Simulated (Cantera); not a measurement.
Standard-state values (1 bar) from the NASA 1993 polynomials, evaluated with Cantera. Values are per mole of reaction as written; species without (g) are pure solids or liquids, kept so even where they would boil at 1 bar. VO: taken at fixed stoichiometry.

H2O2(g) + V ⇌ H2O(g) + VO, with ΔH° = -537.3 kJ and ΔS° = -35.5 J/K at 300 K.

Task: How far is the shortcut ΔG° ≈ ΔH°(300 K) − T·ΔS°(300 K) from the full temperature-dependent value at 2075, 2100, 2125, 2150, 2175, 2200, 2225 K?

Result: 
| T (K) | shortcut (kJ) | full (kJ) | difference (kJ) | difference in log10 K | condensed phases |
|---|---|---|---|---|---|
| 2075 | -463.6 | -486.6 | 22.9 | -0.58 | V(s), VO(l) |
| 2100 | -462.7 | -486.8 | 24.1 | -0.60 | V(s), VO(l) |
| 2125 | -461.9 | -487.1 | 25.3 | -0.62 | V(s), VO(l) |
| 2150 | -461.0 | -487.4 | 26.4 | -0.64 | V(s), VO(l) |
| 2175 | -460.1 | -487.6 | 27.6 | -0.66 | V(s), VO(l) |
| 2200 | -459.2 | -487.8 | 28.6 | -0.68 | V(l), VO(l) |
| 2225 | -458.3 | -487.8 | 29.5 | -0.69 | V(l), VO(l) |
The shortcut ignores heat capacities and the phase changes listed.
